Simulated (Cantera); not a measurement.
Cantera run:

```python
import numpy as np
import cantera as ct

gas_names = """
    C CCL CCLF3 CCL2 CCL2F2 CCL3 CCL3F CCL4 CF CF2 CF3 CF4 CH CHCL CHCLF2 CHCL2F CHCL3 CHF3 CH2 CH2CLF
    CH2CL2 CH2F2 CH3 CH3CL CH3F CH4 C2 C2CL2 C2CL4 C2CL6 C2F2 C2F4 C2H C2HCL C2HF C2H2,acetylene
    C2H2,vinylidene C2H3,vinyl C2H4 C2H5 C2H6 C3 C3H3,propargyl C3H4,allene C3H4,propyne C3H4,cyclo-
    C3H5,allyl C3H6,propylene C3H6,cyclo- C3H7,n-propyl C3H7,i-propyl C3H8 C4 C4H2 C4H4,1,3-cyclo-
    C4H6,butadiene C4H6,2-butyne C4H6,cyclo- C4H8,1-butene C4H8,cis2-buten C4H8,tr2-butene
    C4H8,isobutene C4H8,cyclo- C4H9,n-butyl C4H9,i-butyl C4H9,s-butyl C4H9,t-butyl C4H10,isobutane
    C4H10,n-butane C5 C5H6,1,3cyclo- C5H8,cyclo- C5H10,1-pentene C5H10,cyclo- C5H11,pentyl
    C5H11,t-pentyl C5H12,n-pentane C5H12,i-pentane CH3C(CH3)2CH3 C6H2 C6H5,phenyl C6H6 C6H10,cyclo-
    C6H12,1-hexene C6H12,cyclo- C6H13,n-hexyl C7H7,benzyl C7H8 C7H14,1-heptene C7H15,n-heptyl
    C7H16,n-heptane C8H8,styrene C8H10,ethylbenz C8H16,1-octene C8H17,n-octyl C8H18,isooctane
    C8H18,n-octane C9H19,n-nonyl C10H8,naphthale C10H21,n-decyl C12H9,o-bipheny C12H10,bipheny CL CLF
    CLF3 CL2 F F2 H HCL HF H2 H2F2 H3F3 H4F4 H5F5 H6F6 H7F7
""".split()
cond_names = """
    C(gr) C6H6(L) C7H8(L) C8H18(L),n-octa
""".split()


def load(file, names, dense=False):
    # The tables refer to 1 bar. Condensed volumes are neglected.
    table = {s.name: s for s in ct.Species.list_from_file(file)}
    out = []
    for n in names:
        d = dict(table[n].input_data)
        d["thermo"] = dict(d["thermo"], **{"reference-pressure": 1e5})
        if dense:
            d["equation-of-state"] = {"model": "constant-volume", "density": "1e6 g/cm^3"}
        out.append(ct.Species.from_dict(d))
    return out


gas = ct.Solution(thermo="ideal-gas", species=load("nasa_gas.yaml", gas_names))
cond = {s.name: ct.Solution(thermo="fixed-stoichiometry", species=[s], name=s.name)
        for s in load("nasa_condensed.yaml", cond_names, dense=True)}
atoms = {
    'CCl4': {'C': 1, 'CL': 4},
    'F2': {'F': 2},
    'H2': {'H': 2},
}
top_T = {'C(gr)': 4500}  # K; cautious upper limits of use, not melting points


def equilibrate(T, P, feed):
    n = {}
    for name, mol in feed.items():
        for a, k in atoms[name].items():
            n[a] = n.get(a, 0.0) + k * mol
    gas.TPX = T, P, n
    mass = sum(n.values()) * gas.mean_molecular_weight
    gas.equilibrate("TP")
    valid = [c for c in cond.values() if c.min_temp <= T <= top_T.get(c.name, c.max_temp)]
    mix = ct.Mixture([(gas, mass / gas.mean_molecular_weight)] + [(c, 0.0) for c in valid])
    mix.T, mix.P = T, P
    mix.equilibrate("TP", solver="vcs", rtol=1e-11, max_steps=5000)
    return mix


results = []
feed = {'CCl4': 1, 'F2': 0.83, 'H2': 6.6}  # mol
P = 110  # Pa
for T in [1548, 1573, 1598, 1623, 1648, 1673, 1698, 1723, 1748, 1773]:
    mix = equilibrate(T, P, feed)
    results.append((T, P, feed, dict(zip(mix.species_names, mix.species_moles))))

top = {s: max(r[3][s] / sum(r[3][g] for g in gas_names) for r in results) for s in gas_names}
cols = sorted((s for s in top if top[s] > 0.001), key=lambda s: -top[s])[:6]
seen = [c for c in cond_names if any(r[3].get(c, 0) > 1e-12 for r in results)]
print("log10 of partial pressures in bar; condensed amounts in mol")
print(f"{'T/K':>10s}" + "".join(f"{s[:9]:>10s}" for s in cols + seen))
for T, P, feed, n in results:
    ng = sum(n[g] for g in gas_names)
    print(f"{T:10.4g}" + "".join(f"{np.log10(max(n[s] / ng * P / 1e5, 1e-99)):10.3f}" for s in cols)
          + "".join(f"{n.get(c, 0):10.4g}" for c in seen))
```

Output:

```
log10 of partial pressures in bar; condensed amounts in mol
       T/K       HCL        H2        HF         H        CL     C(gr)
      1548    -3.332    -3.357    -3.713    -6.190    -6.263    0.9999
      1573    -3.332    -3.357    -3.713    -6.069    -6.144    0.9998
      1598    -3.332    -3.357    -3.713    -5.952    -6.029    0.9998
      1623    -3.333    -3.357    -3.714    -5.839    -5.918    0.9997
      1648    -3.333    -3.358    -3.714    -5.729    -5.810    0.9997
      1673    -3.334    -3.358    -3.714    -5.622    -5.706    0.9996
      1698    -3.334    -3.358    -3.714    -5.519    -5.604    0.9995
      1723    -3.335    -3.359    -3.714    -5.418    -5.506    0.9993
      1748    -3.336    -3.359    -3.715    -5.321    -5.411    0.9991
      1773    -3.338    -3.360    -3.715    -5.226    -5.318    0.9989
```

These are equilibrium values from Cantera (NASA tables, ideal gas, pure condensed phases), not measurements of a reactor.
